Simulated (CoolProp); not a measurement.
A single-stage vapour-compression cycle with CF3OCH3 (HFE-143m): evaporating at 261.15 K (dew point), condensing at 292.15 K (bubble point), superheat 10 K, subcooling 0 K, compressor efficiency 0.65, no pressure losses. Each further row changes one setting.

Model: reference Helmholtz-energy equation of state, Akasaka 2012, in CoolProp.

| case | cooling COP | pressure ratio | discharge temperature (K) | refrigerating effect (kJ/kg) | volumetric capacity (kJ/m³) |
|---|---|---|---|---|---|
| as stated | [?] | 2.93 | 316.1 | 172 | 1330 |
| evaporating temperature 266.15 K | 5.91 | 2.42 | [?] | 176 | [?] |
| condensing temperature 287.15 K | [?] | 2.51 | 309.4 | 179 | 1380 |
| subcooling 5 K | 4.96 | 2.93 | 316.1 | 179 | 1380 |
| superheat 20 K | [?] | 2.93 | 326.6 | [?] | 1340 |
| compressor efficiency 0.55 | 4.03 | 2.93 | [?] | 172 | 1330 |

Question: Complete the blanks.

Answer: 
- as stated, cooling COP: 4.76
- evaporating temperature 266.15 K, discharge temperature (K): 313.4
- evaporating temperature 266.15 K, volumetric capacity (kJ/m³): 1630
- condensing temperature 287.15 K, cooling COP: 5.82
- superheat 20 K, cooling COP: 4.80
- superheat 20 K, refrigerating effect (kJ/kg): 181
- compressor efficiency 0.55, discharge temperature (K): 322.4
